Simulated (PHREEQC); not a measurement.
Part of a PHREEQC output (ion-association model, phreeqc.dat) (species under 1e-09 mol/kgw left out):

```
Initial solution 1.

-----------------------------Solution composition------------------------------

	Elements           Molality       Moles

	F                 2.340e-01   2.340e-01
	P                 6.400e-02   6.400e-02
	Si                1.400e-02   1.400e-02

----------------------------Description of solution----------------------------

                                       pH  =   1.423      Charge balance
                                       pe  =   4.000
    Specific Conductance (µS/cm,  25°C)  = 13921
                        Density (g/cm³)  =   1.00299
                               Volume (L)  =   1.00827
                        Activity of water  =   0.995
                 Ionic strength (mol/kgw)  =   5.860e-02
                       Mass of water (kg)  =   1.000e+00
                 Total alkalinity (eq/kg)  =  -2.980e-01
                       Temperature (°C)  =  25.00
                  Electrical balance (eq)  =   1.057e-13
 Percent error, 100*(Cat-|An|)/(Cat+|An|)  =   0.00
                               Iterations  =  12
                                  Total H  = 1.113824e+02
                                  Total O  = 5.576222e+01

----------------------------Distribution of species----------------------------

                                               Log       Log       Log    mole V
   Species          Molality    Activity  Molality  Activity     Gamma  cm³/mol

   H+              4.460e-02   3.779e-02    -1.351    -1.423    -0.072      0.00
   H2O             5.551e+01   9.954e-01     1.744    -0.002     0.000     18.07
F             2.340e-01
   HF              1.433e-01   1.452e-01    -0.844    -0.838     0.006     12.50
   SiF6-2          1.400e-02   6.205e-03    -1.854    -2.207    -0.353     43.37
   F-              3.201e-03   2.563e-03    -2.495    -2.591    -0.097     -1.12
   HF2-            1.759e-03   1.428e-03    -2.755    -2.845    -0.090     22.26
P             6.400e-02
   H3PO4           5.236e-02   5.307e-02    -1.281    -1.275     0.006     47.41
   H2PO4-          1.164e-02   9.539e-03    -1.934    -2.020    -0.086     33.47
   HPO4-2          3.536e-08   1.567e-08    -7.451    -7.805    -0.353      7.50
Si            1.400e-02
   SiF6-2          1.400e-02   6.205e-03    -1.854    -2.207    -0.353     43.37

------------------------------Saturation indices-------------------------------

  Phase               SI** log IAP   log K(298 K,   1 atm)

  Chalcedony       -7.60    -11.15   -3.55  SiO2
  H2(g)           -10.89    -14.00   -3.10  H2
  H2O(g)           -1.50     -0.00    1.50  H2O
  O2(g)           -61.50    -64.39   -2.89  O2
  Quartz           -7.17    -11.15   -3.98  SiO2
  SiO2(a)          -8.44    -11.15   -2.71  SiO2

**For a gas, SI = log10(fugacity). Fugacity = pressure * phi / 1 atm.
  For ideal gases, phi = 1.
```

Problem. What share of the P does its main species hold, and what mean charge does dissolved P carry?

Solution. H3PO4 holds 82 % of the P; over all its species the charge per P is -0.18.

Precipitation was switched off in this run. SiF6-2 is the database's only silicon fluoride. Rows of some solids may be left out of the saturation table. The pe isn't typed and stays at its default of 4, so the indices of metals, sulfur and redox gases mean little. The printed conductance leaves out ions that have no diffusion coefficient in the database.
